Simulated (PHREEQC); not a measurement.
Part of a PHREEQC output (ion-association model, wateq4f.dat) (species under 1e-09 mol/kgw left out):

```
Initial solution 1.

-----------------------------Solution composition------------------------------

	Elements           Molality       Moles

	As(3)             7.400e-03   7.400e-03
	Ni                4.200e-03   4.200e-03
	S(6)              4.200e-03   4.200e-03

----------------------------Description of solution----------------------------

                                       pH  =   5.666      Charge balance
                                       pe  =   4.000
                        Activity of water  =   1.000
                 Ionic strength (mol/kgw)  =   1.336e-02
                       Mass of water (kg)  =   1.000e+00
                 Total alkalinity (eq/kg)  =  -1.176e-17
                       Temperature (°C)  =  25.00
                  Electrical balance (eq)  =   3.469e-17
 Percent error, 100*(Cat-|An|)/(Cat+|An|)  =   0.00
                               Iterations  =   6
                                  Total H  = 1.110346e+02
                                  Total O  = 5.554522e+01

----------------------------Distribution of species----------------------------

                                               Log       Log       Log    mole V
   Species          Molality    Activity  Molality  Activity     Gamma  cm³/mol

   H+              2.387e-06   2.157e-06    -5.622    -5.666    -0.044      0.00
   OH-             5.231e-09   4.640e-09    -8.281    -8.333    -0.052     (0)
   H2O             5.551e+01   9.997e-01     1.744    -0.000     0.000     18.07
As(3)         7.400e-03
   H3AsO3          7.397e-03   7.420e-03    -2.131    -2.130     0.001     (0)
   H2AsO3-         2.738e-06   2.435e-06    -5.563    -5.613    -0.051     (0)
   H4AsO3+         8.914e-09   7.930e-09    -8.050    -8.101    -0.051     (0)
Ni            4.200e-03
   Ni+2            3.340e-03   2.092e-03    -2.476    -2.679    -0.203     (0)
   NiSO4           8.594e-04   8.621e-04    -3.066    -3.064     0.001     (0)
   Ni(SO4)2-2      1.562e-07   9.784e-08    -6.806    -7.009    -0.203     (0)
   NiOH+           1.505e-07   1.338e-07    -6.823    -6.873    -0.051     (0)
S(6)          4.200e-03
   SO4-2           3.340e-03   2.113e-03    -2.476    -2.675    -0.199     (0)
   NiSO4           8.594e-04   8.621e-04    -3.066    -3.064     0.001     (0)
   HSO4-           4.977e-07   4.432e-07    -6.303    -6.353    -0.050     (0)
   Ni(SO4)2-2      1.562e-07   9.784e-08    -6.806    -7.009    -0.203     (0)

------------------------------Saturation indices-------------------------------

  Phase               SI** log IAP   log K(298 K,   1 atm)

  Arsenolite       -2.88     -4.26   -1.38  As2O3
  As_native       -18.60    -31.13  -12.53  As
  Bunsenite        -3.80      8.65   12.45  NiO
  Claudetite       -2.92     -4.26   -1.34  As2O3
  H2(g)           -19.33    -22.48   -3.15  H2
  H2O(g)           -1.51     -0.00    1.51  H2O
  Morenosite       -3.00     -5.36   -2.36  NiSO4:7H2O
  Ni(OH)2          -2.15      8.65   10.80  Ni(OH)2
  Ni4(OH)6SO4     -11.40     20.60   32.00  Ni4(OH)6SO4
  O2(g)           -44.52    -47.42   -2.89  O2
  Retgersite       -3.32     -5.36   -2.04  NiSO4:6H2O

**For a gas, SI = log10(fugacity). Fugacity = pressure * phi / 1 atm.
  For ideal gases, phi = 1.
```

Q: What share of the S does its main species hold, and what mean charge does dissolved S carry?

A: SO4-2 holds 80 % of the S; over all its species the charge per S is -1.59.

This is a speciation only: nothing precipitates in the calculation. Complexes and solids missing from the database can't appear. Rows of some solids may be left out of the saturation table. The pe isn't typed and stays at its default of 4, so the indices of metals, sulfur and redox gases mean little.
